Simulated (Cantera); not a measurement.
A closed system holds: 1 mol TiCl4, 21 mol N2, equilibrated at 1500 K and 79.0 Pa.

Cantera equilibrium calculation (NASA polynomials, part measured and part estimated; ideal gas, pure solids and liquids). Candidate condensed phases: Ti, TiCl2, TiCl3, TiCl4, TiN; 9 gas species. The tables' values for TiCl2 are old estimates; treat these amounts as uncertain. Equilibrium is a limit: real reactors are often held back by kinetics, nucleation or transport.

Task: What is the equilibrium state?

Result: 
- x(N2) = 0.942
- x(TiCl4) = 0.0314
- x(TiCl3) = 0.0135
- x(Cl) = 0.0134
- x(Cl2) = 4.16e-5
- x(TiCl2) = 1.13e-5
- gas amount = 22.30 mol
- log10 activity of TiCl4(l) (absent) = -6.61
- log10 activity of Ti(β) (absent) = -9.90
